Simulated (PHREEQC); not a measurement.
Part of a PHREEQC output (ion-association model, phreeqc.dat) (species under 1e-09 mol/kgw left out):

```
Initial solution 1.

-----------------------------Solution composition------------------------------

	Elements           Molality       Moles

	C(4)              1.100e-05   1.100e-05
	Fe(3)             5.900e-04   5.900e-04
	N(5)              1.770e-03   1.770e-03
	S(6)              1.800e-02   1.800e-02

----------------------------Description of solution----------------------------

                                       pH  =   1.646      Charge balance
                                       pe  =   4.000
    Specific Conductance (µS/cm,  25°C)  = 9568
                        Density (g/cm³)  =   0.99838
                               Volume (L)  =   1.00353
                        Activity of water  =   0.999
                 Ionic strength (mol/kgw)  =   3.429e-02
                       Mass of water (kg)  =   1.000e+00
                 Total alkalinity (eq/kg)  =  -3.718e-02
                       Total CO2 (mol/kg)  =   1.100e-05
                       Temperature (°C)  =  25.00
                  Electrical balance (eq)  =  -3.123e-17
 Percent error, 100*(Cat-|An|)/(Cat+|An|)  =  -0.00
                               Iterations  =  13
                                  Total H  = 1.110484e+02
                                  Total O  = 5.558355e+01

----------------------------Distribution of species----------------------------

                                               Log       Log       Log    mole V
   Species          Molality    Activity  Molality  Activity     Gamma  cm³/mol

   H+              2.601e-02   2.260e-02    -1.585    -1.646    -0.061      0.00
   H2O             5.551e+01   9.992e-01     1.744    -0.000     0.000     18.07
C(4)          1.100e-05
   CO2             1.100e-05   1.109e-05    -4.959    -4.955     0.003     34.43
Fe(3)         5.900e-04
   FeSO4+          4.651e-04   3.937e-04    -3.332    -3.405    -0.072     (0)
   FeHSO4+2        4.728e-05   2.382e-05    -4.325    -4.623    -0.298     (0)
   Fe(SO4)2-       3.901e-05   3.286e-05    -4.409    -4.483    -0.074     (0)
   Fe+3            3.333e-05   9.408e-06    -4.477    -5.026    -0.549     (0)
   FeOH+2          5.233e-06   2.686e-06    -5.281    -5.571    -0.290     (0)
   Fe(OH)2+        4.633e-08   3.933e-08    -7.334    -7.405    -0.071     (0)
   Fe2(OH)2+4      3.015e-09   1.942e-10    -8.521    -9.712    -1.191     (0)
N(5)          1.770e-03
   NO3-            1.770e-03   1.473e-03    -2.752    -2.832    -0.080     29.64
S(6)          1.800e-02
   HSO4-           9.951e-03   8.384e-03    -2.002    -2.077    -0.074     40.42
   SO4-2           7.458e-03   3.816e-03    -2.127    -2.418    -0.291     15.09
   FeSO4+          4.651e-04   3.937e-04    -3.332    -3.405    -0.072     (0)
   FeHSO4+2        4.728e-05   2.382e-05    -4.325    -4.623    -0.298     (0)
   Fe(SO4)2-       3.901e-05   3.286e-05    -4.409    -4.483    -0.074     (0)

------------------------------Saturation indices-------------------------------

  Phase               SI** log IAP   log K(298 K,   1 atm)

  CO2(g)           -3.49     -4.96   -1.47  CO2
  Fe(OH)3(a)       -4.98     -0.09    4.89  Fe(OH)3
  Goethite          0.91     -0.09   -1.00  FeOOH
  H2(g)           -11.34    -14.44   -3.10  H2
  H2O(g)           -1.50     -0.00    1.50  H2O
  Hematite          3.83     -0.18   -4.01  Fe2O3
  O2(g)           -60.60    -63.50   -2.89  O2

**For a gas, SI = log10(fugacity). Fugacity = pressure * phi / 1 atm.
  For ideal gases, phi = 1.
```

Problem. What share of the S does its main species hold, and what mean charge does dissolved S carry?

Solution. HSO4- holds 55 % of the S; over all its species the charge per S is -1.35.

Precipitation was switched off in this run. Saturation is exceeded, for instance for Hematite (slow to form), Goethite (slow to form); the values hold only as long as no solid forms. Complexes and solids missing from the database can't appear. Rows of some solids may be left out of the saturation table. The pe isn't typed and stays at its default of 4, so the indices of metals, sulfur and redox gases mean little.
